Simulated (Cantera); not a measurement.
# SiO2 + CO + H2 (carbothermic reduction)

Charge: 1 mol SiO2, a varied amount of CO, 7.1 mol H2, at 0.0100 bar.

Cantera equilibrium calculation (NASA polynomials, part measured and part estimated; ideal gas, pure solids and liquids). Candidate condensed phases: C, C6H6, C7H8, C8H18, H2O, Si, SiC, SiO2; 123 gas species. The tables hold silica as quartz up to 1696 K and as liquid above; real silica turns to tridymite and cristobalite and melts near 1996 K. Kinetics and transport are ignored.

### Question
Map the stable condensed phases over T = 1000, 1150, 1300, 1450, 1600, 1750, 1900, 2050, 2200 K and n(CO) in mol = 1.8, 2.7, 4, 6, 8.9, 13, 20.

### Answer
```
T in K \ n(CO) in mol
         1.8 2.7   4   6 8.9  13  20
   2200    A   A   A   A   A   A   A
   2050    B   A   A   A   A   A   A
   1900    B   B   B   B   B   B   B
   1750    B   B   B   B   B   B   B
   1600    B   B   B   B   B   B   B
   1450    B   B   B   B   B   B   B
   1300    B   B   B   B   B   B   B
   1150    B   B   C   C   C   C   C
   1000    C   C   C   C   C   C   C
```
A: gas only; B: SiO2; C: C + SiO2.
